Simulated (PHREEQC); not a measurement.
PHREEQC input (ion-association model, wateq4f.dat):

```
SOLUTION 1
  temp 21
  units mol/kgw
  pH 7 charge
  N(5) 0.16
  S(6) 5.3e-05
  Zn 5.3e-05
END
```

Output:

```
Initial solution 1.

-----------------------------Solution composition------------------------------

	Elements           Molality       Moles

	N(5)              1.600e-01   1.600e-01
	S(6)              5.300e-05   5.300e-05
	Zn                5.300e-05   5.300e-05

----------------------------Description of solution----------------------------

                                       pH  =   0.889      Charge balance
                                       pe  =   4.000
                        Activity of water  =   0.995
                 Ionic strength (mol/kgw)  =   1.601e-01
                       Mass of water (kg)  =   1.000e+00
                 Total alkalinity (eq/kg)  =  -1.600e-01
                       Temperature (°C)  =  21.00
                  Electrical balance (eq)  =   1.730e-17
 Percent error, 100*(Cat-|An|)/(Cat+|An|)  =   0.00
                               Iterations  =   9
                                  Total H  = 1.111724e+02
                                  Total O  = 5.598643e+01

----------------------------Distribution of species----------------------------

                                               Log       Log       Log    mole V
   Species          Molality    Activity  Molality  Activity     Gamma  cm³/mol

   H+              1.600e-01   1.291e-01    -0.796    -0.889    -0.093      0.00
   OH-             7.794e-14   5.660e-14   -13.108   -13.247    -0.139     (0)
   H2O             5.551e+01   9.946e-01     1.744    -0.002     0.000     18.05
H(0)          2.369e-13
   H2              1.185e-13   1.229e-13   -12.926   -12.910     0.016     (0)
N(5)          1.600e-01
   NO3-            1.600e-01   1.145e-01    -0.796    -0.941    -0.145     (0)
O(0)          0.000e+00
   O2              0.000e+00   0.000e+00   -67.888   -67.872     0.016     (0)
S(6)          5.300e-05
   HSO4-           4.405e-05   3.285e-05    -4.356    -4.483    -0.127     (0)
   SO4-2           8.934e-06   2.851e-06    -5.049    -5.545    -0.496     (0)
   ZnSO4           1.164e-08   1.208e-08    -7.934    -7.918     0.016     (0)
   Zn(SO4)2-2      8.754e-13   2.887e-13   -12.058   -12.540    -0.482     (0)
Zn            5.300e-05
   Zn+2            5.299e-05   1.864e-05    -4.276    -4.730    -0.454     (0)
   ZnSO4           1.164e-08   1.208e-08    -7.934    -7.918     0.016     (0)
   Zn(SO4)2-2      8.754e-13   2.887e-13   -12.058   -12.540    -0.482     (0)
   ZnOH+           1.527e-13   1.157e-13   -12.816   -12.937    -0.120     (0)
   Zn(OH)2         1.342e-20   1.392e-20   -19.872   -19.856     0.016     (0)
   Zn(OH)3-        4.474e-31   3.390e-31   -30.349   -30.470    -0.120     (0)
   Zn(OH)4-2       0.000e+00   0.000e+00   -41.901   -42.383    -0.482     (0)

------------------------------Saturation indices-------------------------------

  Phase               SI** log IAP   log K(294 K,   1 atm)

  Bianchite        -8.53    -10.29   -1.76  ZnSO4:6H2O
  Goslarite        -8.30    -10.29   -1.99  ZnSO4:7H2O
  H2(g)            -9.78    -12.91   -3.13  H2
  H2O(g)           -1.62     -0.00    1.61  H2O
  O2(g)           -65.01    -67.87   -2.86  O2
  Zincite(c)      -14.31     -2.95   11.36  ZnO
  Zincosite       -13.48    -10.27    3.20  ZnSO4
  Zn(NO3)2:6H2O   -10.01     -6.63    3.39  Zn(NO3)2:6H2O
  Zn(OH)2-a       -15.41     -2.96   12.45  Zn(OH)2
  Zn(OH)2-b       -14.71     -2.96   11.75  Zn(OH)2
  Zn(OH)2-c       -15.16     -2.96   12.20  Zn(OH)2
  Zn(OH)2-e       -14.46     -2.96   11.50  Zn(OH)2
  Zn(OH)2-g       -14.67     -2.96   11.71  Zn(OH)2
  Zn2(OH)2SO4     -20.73    -13.23    7.50  Zn2(OH)2SO4
  Zn3O(SO4)2      -43.14    -23.50   19.64  ZnO:2ZnSO4
  Zn4(OH)6SO4     -47.54    -19.14   28.40  Zn4(OH)6SO4
  ZnMetal         -38.85    -12.73   26.12  Zn
  ZnO(a)          -14.26     -2.95   11.31  ZnO
  ZnSO4:H2O        -9.81    -10.28   -0.46  ZnSO4:H2O

**For a gas, SI = log10(fugacity). Fugacity = pressure * phi / 1 atm.
  For ideal gases, phi = 1.
```

This is a speciation only: nothing precipitates in the calculation. Rows of some solids may be left out of the saturation table. The pe isn't typed and stays at its default of 4, so the indices of metals, sulfur and redox gases mean little.
